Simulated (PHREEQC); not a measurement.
Part of a PHREEQC output (ion-association model, wateq4f.dat) (species under 1e-09 mol/kgw left out):

```
Initial solution 1.

-----------------------------Solution composition------------------------------

	Elements           Molality       Moles

	Cl                1.180e-04   1.180e-04
	F                 1.800e-03   1.800e-03
	Mn(2)             1.100e-02   1.100e-02
	Na                5.580e-02   5.580e-02
	Ni                5.900e-05   5.900e-05
	S(6)              3.800e-02   3.800e-02

----------------------------Description of solution----------------------------

                                       pH  =   6.839      Charge balance
                                       pe  =   4.000
                        Activity of water  =   0.998
                 Ionic strength (mol/kgw)  =   1.017e-01
                       Mass of water (kg)  =   1.000e+00
                 Total alkalinity (eq/kg)  =  -1.584e-17
                       Temperature (°C)  =  25.00
                  Electrical balance (eq)  =   4.041e-14
 Percent error, 100*(Cat-|An|)/(Cat+|An|)  =   0.00
                               Iterations  =   5
                                  Total H  = 1.110124e+02
                                  Total O  = 5.565822e+01

----------------------------Distribution of species----------------------------

                                               Log       Log       Log    mole V
   Species          Molality    Activity  Molality  Activity     Gamma  cm³/mol

   H+              1.758e-07   1.450e-07    -6.755    -6.839    -0.084      0.00
   OH-             9.065e-08   6.892e-08    -7.043    -7.162    -0.119     (0)
   H2O             5.551e+01   9.983e-01     1.744    -0.001     0.000     18.07
Cl            1.180e-04
   Cl-             1.169e-04   8.915e-05    -3.932    -4.050    -0.117     (0)
   MnCl+           1.143e-06   8.941e-07    -5.942    -6.049    -0.107     (0)
   NiCl+           3.476e-09   2.712e-09    -8.459    -8.567    -0.108     (0)
F             1.800e-03
   F-              1.740e-03   1.323e-03    -2.760    -2.879    -0.119     (0)
   NaF             3.070e-05   3.143e-05    -4.513    -4.503     0.010     (0)
   MnF+            2.881e-05   2.253e-05    -4.541    -4.647    -0.107     (0)
   NiF+            4.097e-07   3.196e-07    -6.388    -6.495    -0.108     (0)
   HF              2.810e-07   2.877e-07    -6.551    -6.541     0.010     (0)
   HF2-            1.920e-09   1.460e-09    -8.717    -8.836    -0.119     (0)
Mn(2)         1.100e-02
   Mn+2            6.177e-03   2.462e-03    -2.209    -2.609    -0.400     (0)
   MnSO4           4.792e-03   4.906e-03    -2.319    -2.309     0.010     (0)
   MnF+            2.881e-05   2.253e-05    -4.541    -4.647    -0.107     (0)
   MnCl+           1.143e-06   8.941e-07    -5.942    -6.049    -0.107     (0)
   MnOH+           5.570e-07   4.357e-07    -6.254    -6.361    -0.107     (0)
Na            5.580e-02
   Na+             5.282e-02   4.129e-02    -1.277    -1.384    -0.107     (0)
   NaSO4-          2.946e-03   2.319e-03    -2.531    -2.635    -0.104     (0)
   NaF             3.070e-05   3.143e-05    -4.513    -4.503     0.010     (0)
Ni            5.900e-05
   Ni+2            3.268e-05   1.211e-05    -4.486    -4.917    -0.431     (0)
   NiSO4           2.585e-05   2.646e-05    -4.588    -4.577     0.010     (0)
   NiF+            4.097e-07   3.196e-07    -6.388    -6.495    -0.108     (0)
   Ni(SO4)2-2      4.297e-08   1.593e-08    -7.367    -7.798    -0.431     (0)
   NiOH+           1.475e-08   1.151e-08    -7.831    -7.939    -0.108     (0)
   NiCl+           3.476e-09   2.712e-09    -8.459    -8.567    -0.108     (0)
S(6)          3.800e-02
   SO4-2           3.024e-02   1.121e-02    -1.519    -1.951    -0.431     (0)
   MnSO4           4.792e-03   4.906e-03    -2.319    -2.309     0.010     (0)
   NaSO4-          2.946e-03   2.319e-03    -2.531    -2.635    -0.104     (0)
   NiSO4           2.585e-05   2.646e-05    -4.588    -4.577     0.010     (0)
   HSO4-           2.038e-07   1.580e-07    -6.691    -6.801    -0.111     (0)
   Ni(SO4)2-2      4.297e-08   1.593e-08    -7.367    -7.798    -0.431     (0)

------------------------------Saturation indices-------------------------------

  Phase               SI** log IAP   log K(298 K,   1 atm)

  Birnessite      -10.86     32.74   43.60  MnO2
  Bunsenite        -3.69      8.76   12.45  NiO
  H2(g)           -21.68    -24.83   -3.15  H2
  H2O(g)           -1.51     -0.00    1.51  H2O
  Halite           -7.02     -5.43    1.58  NaCl
  Hausmannite      -6.15     54.88   61.03  Mn3O4
  Manganite        -3.43     21.91   25.34  MnOOH
  Mirabilite       -3.61     -4.73   -1.11  Na2SO4:10H2O
  MnCl2:4H2O      -13.42    -10.71    2.71  MnCl2:4H2O
  MnSO4            -7.23     -4.56    2.67  MnSO4
  Morenosite       -4.51     -6.87   -2.36  NiSO4:7H2O
  Ni(OH)2          -2.04      8.76   10.80  Ni(OH)2
  Ni4(OH)6SO4     -12.59     19.41   32.00  Ni4(OH)6SO4
  Nsutite          -9.82     32.74   42.56  MnO2
  O2(g)           -39.83    -42.73   -2.89  O2
  Pyrochroite      -4.13     11.07   15.20  Mn(OH)2
  Pyrolusite       -8.64     32.74   41.38  MnO2
  Retgersite       -4.83     -6.87   -2.04  NiSO4:6H2O
  Thenardite       -4.54     -4.72   -0.18  Na2SO4

**For a gas, SI = log10(fugacity). Fugacity = pressure * phi / 1 atm.
  For ideal gases, phi = 1.
```

### Question
What share of the S does its main species hold, and what mean charge does dissolved S carry?

### Answer
SO4-2 holds 80 % of the S; over all its species the charge per S is -1.67.

This is a speciation only: nothing precipitates in the calculation. Rows of some solids may be left out of the saturation table. The pe isn't typed and stays at its default of 4, so the indices of metals, sulfur and redox gases mean little.
